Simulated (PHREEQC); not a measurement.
Na2CO3 is added in steps, without added water, to 1 kg of water holding 2.6 mmol/kgw NaH2PO4 and 17 mmol/kgw HF, at 25 °C. Oxygen alone is held at its pressure in air (log pO2 = -0.68). No CO2 enters from the air. The run lets Nahcolite, Natron precipitate or redissolve, and no other solid.

Base run: PHREEQC, ion-association model, wateq4f.dat. Each further column changes one thing. The table gives pH.

```csv
Na2CO3 added (mol),base,diluted 5-fold with water,0.0045 mol/kgw HBr added,diluted 2-fold with water,no solid may form
0,2.57,2.94,2.29,2.72,2.57
0.0023,2.91,6.30,2.58,3.34,2.91
0.00345,3.10,7.35,2.74,3.84,3.10
0.00575,3.51,9.77,3.10,6.28,3.51
0.00805,4.37,10.08,3.52,7.07,4.37
0.0092,5.54,10.17,3.82,7.65,5.54
0.0115,6.26,10.29,5.46,9.28,6.26
0.0138,6.66,10.38,6.14,9.62,6.66
0.01495,6.85,10.41,6.33,9.72,6.85
0.01725,7.28,10.47,6.65,9.86,7.28
0.01955,8.19,10.52,6.96,9.96,8.19
0.0207,8.75,10.54,7.14,10.00,8.75
0.023,9.18,10.57,7.68,10.06,9.18
```

H3PO4, which wateq4f.dat lacks, is added to it with the constant of phreeqc.dat. wateq4f.dat counts part of the HF as a dimer, H2F2, which phreeqc.dat doesn't know; its constant is uncertain.
